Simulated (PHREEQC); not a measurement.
Predominance of Mn at 25 °C: total Mn 3e-05 mol/kgw, F 0.00053, in an inert sodium salt; pH is set by adding NaOH or an inert acid, and the ionic strength runs from 0.0027 to 0.14 mol/kgw over the map. No CO2 enters from the air. The second axis is pe, inside the stability field of water, with full redox equilibrium. The run lets Pyrochroite, Pyrolusite, Manganite, Hausmannite, Bixbyite precipitate or redissolve, and no other solid.  Each point names the form that holds most of the Mn.

All values are PHREEQC results (ion-association model, wateq4f.dat), not measurements.

**Question.** At pe = -1, how does the predominant form change with pH (grid from 2 to 13, step 1)?

**Answer.** Mn+2 at pH 2 to 9; Hausmannite (solid) at pH 10 to 13.

**Question.** At pe = -4, how does the predominant form change with pH (grid from 5 to 13, step 1)?

**Answer.** Mn+2 at pH 5 to 10; Pyrochroite (solid) at pH 11; Hausmannite (solid) at pH 12 to 13.

Phases and species missing from the database can't appear, and slow reactions may keep a real system off this map.
